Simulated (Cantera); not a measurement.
Input: 1 mol Si, a varied amount of H₂O, 720 mol H₂, equilibrated at 0.133 bar.

Cantera equilibrium calculation (NASA polynomials, part measured and part estimated; ideal gas, pure solids and liquids). Candidate condensed phases: H₂O, Si, SiO₂; 18 gas species. Mutual solubility and eutectic melting of coexisting phases are not modelled. The tables hold silica as quartz up to 1696 K and as liquid above; real silica turns to tridymite and cristobalite and melts near 1996 K. Gases not in the tables: Si(OH)₄. Equilibrium is a limit: real reactors are often held back by kinetics, nucleation or transport.

Stable condensed phases, one row left out:

```
T in °C \ n(H₂O) in mol
         0.0047  0.012  0.028  0.069   0.17   0.41      1
   1950       A      A      A      A      A      A      A
   1750       B      B      B      B      B      B      A
   1650       B      B      B      B      B      B      A
   1550       B      B      B      B      B      B      A
   1450       B      B      B      B      B      B      A
   1350       B      B      B      B      B      B      A
   1250       B      B      B      B      B      B      A
   1150       B      B      B      B      B      B      C
   1050       B      B      B      B      C      C      C
    950       B      C      C      C      C      C      C
    850       C      C      C      C      C      C      C
    750       C      C      C      C      C      C      C
```

A: gas only; B: Si; C: Si + SiO₂.

Q: Give the row for 1850 °C.

A: 0.0047: gas only; 0.012: gas only; 0.028: gas only; 0.069: gas only; 0.17: gas only; 0.41: gas only; 1: gas only.
